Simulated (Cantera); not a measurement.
## Dilute partial oxidation

An isothermal, constant-pressure homogeneous reactor starts with C2H4 : O2 : N2 = 0.03 : 0.0021 : 1 (molar parts), equivalence ratio 43, at 1500 K and 250000 Pa.

Computed with Cantera and GRI-Mech 3.0 (53 species, 325 reactions). GRI-Mech 3.0 was tuned for natural gas; its chemistry of ethylene as a main component is partial and can be far from experiment. GRI-Mech 3.0 stops at C3 and has no aromatics, soot or wall deposition, so with more carbon than oxygen in the feed, carbon stays in small species such as C2H2 where larger ones or solid carbon would form.

```json
[
 {"t (s)": "0.000500", "x C2H4": "0.0143", "x O2": "0.000470", "x CO2": "4.36e-5", "x CH2": "6.43e-7", "x CO": "0.00210", "x C2H": "4.37e-8"},
 {"t (s)": "0.000978", "x C2H4": "0.00961", "x O2": "0.000259", "x CO2": "4.88e-5", "x CH2": "2.15e-7", "x CO": "0.00256", "x C2H": "2.97e-8"},
 {"t (s)": "0.00191", "x C2H4": "0.00580", "x O2": "0.000146", "x CO2": "5.08e-5", "x CH2": "6.86e-8", "x CO": "0.00285", "x C2H": "2.03e-8"},
 {"t (s)": "0.00374", "x C2H4": "0.00313", "x O2": "8.41e-5", "x CO2": "5.16e-5", "x CH2": "2.06e-8", "x CO": "0.00300", "x C2H": "1.33e-8"},
 {"t (s)": "0.00732", "x C2H4": "0.00158", "x O2": "4.87e-5", "x CO2": "5.19e-5", "x CH2": "6.21e-9", "x CO": "0.00307", "x C2H": "8.47e-9"},
 {"t (s)": "0.0143", "x C2H4": "0.000821", "x O2": "2.67e-5", "x CO2": "5.20e-5", "x CH2": "2.11e-9", "x CO": "0.00310", "x C2H": "5.71e-9"},
 {"t (s)": "0.0280", "x C2H4": "0.000537", "x O2": "1.22e-5", "x CO2": "5.19e-5", "x CH2": "8.23e-10", "x CO": "0.00312", "x C2H": "4.28e-9"},
 {"t (s)": "0.0548", "x C2H4": "0.000474", "x O2": "3.72e-6", "x CO2": "5.15e-5", "x CH2": "3.48e-10", "x CO": "0.00314", "x C2H": "3.60e-9"},
 {"t (s)": "0.107", "x C2H4": "0.000469", "x O2": "4.71e-7", "x CO2": "5.05e-5", "x CH2": "2.02e-10", "x CO": "0.00315", "x C2H": "3.36e-9"},
 {"t (s)": "0.210", "x C2H4": "0.000469", "x O2": "9.35e-9", "x CO2": "4.88e-5", "x CH2": "1.82e-10", "x CO": "0.00316", "x C2H": "3.33e-9"},
 {"t (s)": "0.410", "x C2H4": "0.000469", "x O2": "4.46e-12", "x CO2": "4.58e-5", "x CH2": "1.80e-10", "x CO": "0.00317", "x C2H": "3.32e-9"},
 {"t (s)": "0.802", "x C2H4": "0.000470", "x O2": "<1e-12", "x CO2": "4.12e-5", "x CH2": "1.78e-10", "x CO": "0.00320", "x C2H": "3.32e-9"},
 {"t (s)": "1.57", "x C2H4": "0.000470", "x O2": "<1e-12", "x CO2": "3.55e-5", "x CH2": "1.74e-10", "x CO": "0.00325", "x C2H": "3.31e-9"},
 {"t (s)": "3.07", "x C2H4": "0.000472", "x O2": "<1e-12", "x CO2": "2.96e-5", "x CH2": "1.67e-10", "x CO": "0.00334", "x C2H": "3.29e-9"},
 {"t (s)": "6.00", "x C2H4": "0.000475", "x O2": "<1e-12", "x CO2": "2.34e-5", "x CH2": "1.56e-10", "x CO": "0.00347", "x C2H": "3.27e-9"}
]
```
x: mole fraction; the columns are a selection and need not sum to one.

Equilibrium at this temperature and pressure: C2H4 0.000132, O2 <1e-12, CO2 1.61e-10, CH2 6.11e-11, CO 0.00395, C2H 8.11e-10 (gas phase only).
